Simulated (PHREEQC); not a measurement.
0.012 g of hydrous ferric oxide (600 m²/g; 0.2 weak and 0.005 strong sites per Fe, Dzombak-Morel constants, diffuse double layer) in 1 kg of water with 0.01 mol/kgw of an inert sodium salt and 1.4e-05 mol PbCl2, 2.1e-07 mol ZnCl2 and 3.9e-05 mol CdCl2, at 25 °C; the pH is set by adding NaOH or the inert anion's acid. O2 is buffered at 0.21 atm. No CO2 enters from the air. No solid was allowed to form.

Equilibrium calculation in PHREEQC: ion-association model, wateq4f.dat.

### Question
Predict Pb sorbed (%), surface charge σ (C/m²), surface potential ψ (mV) at pH = 4.12, 4.5, 5.62, 7.5, 8.62.

### Answer
```csv
pH,Pb sorbed (%),surface charge σ (C/m²),surface potential ψ (mV)
4.12,3.2,0.204,182
4.5,4.4,0.163,170
5.62,10.6,0.074,130
7.5,83.4,0.036,94
8.62,88.9,0.022,70
```

Species that the database lacks are ignored. The oxide is taken as insoluble; below pH 4 it would dissolve.
